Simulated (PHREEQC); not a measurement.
4.9 g of hydrous ferric oxide (600 m²/g; 0.2 weak and 0.005 strong sites per Fe, Dzombak-Morel constants, diffuse double layer) in 1 kg of water with 0.1 mol/kgw of an inert sodium salt and 3.8e-05 mol CuCl2 and 0.00051 mol ZnCl2, at 25 °C; the pH is set by adding NaOH or the inert anion's acid. Oxygen alone is held at its pressure in air (log pO2 = -0.68). No CO2 enters from the air. Nothing may precipitate in this run.

Computed with PHREEQC (ion-association model, wateq4f.dat).

| pH | Cu sorbed (%) | Zn sorbed (%) | surface charge σ (C/m²) | surface potential ψ (mV) |
|---|---|---|---|---|
| 4 | 30.4 | 0.5 | 0.323 | 145 |
| 4.5 | 77.2 | 3.5 | 0.275 | 137 |
| 5 | ___ | 17.2 | 0.218 | 126 |
| 5.5 | 98.9 | 41.8 | 0.162 | 111 |
| 6 | 99.7 | 69.2 | 0.116 | ___ |
| 6.5 | 100.0 | ___ | 0.078 | 76 |
| 7 | 100.0 | 98.7 | 0.049 | 56 |
| 7.5 | 100.0 | 99.8 | 0.026 | ___ |
| 8 | 100.0 | 100.0 | 0.007 | 10 |
| 8.5 | 100.0 | 100.0 | -0.010 | -14 |
| 9 | 100.0 | 100.0 | -0.030 | -38 |
| 9.5 | 100.0 | 100.0 | ___ | -60 |
| 10 | 100.0 | 100.0 | -0.087 | -81 |
| 10.5 | 100.0 | 100.0 | -0.128 | -99 |
| 11 | 99.9 | 100.0 | -0.178 | ___ |
| 11.5 | 99.7 | 99.9 | -0.233 | -128 |
| 12 | 98.5 | 98.8 | -0.284 | -136 |

Q: Complete the blanks.

A: 
- 5, Cu sorbed (%): 95.4
- 6, surface potential ψ (mV): 95
- 6.5, Zn sorbed (%): 91.8
- 7.5, surface potential ψ (mV): 34
- 9.5, surface charge σ (C/m²): -0.055
- 11, surface potential ψ (mV): -115

The database's constant for dissolved Cu(OH)2 is higher than later reviews accept.
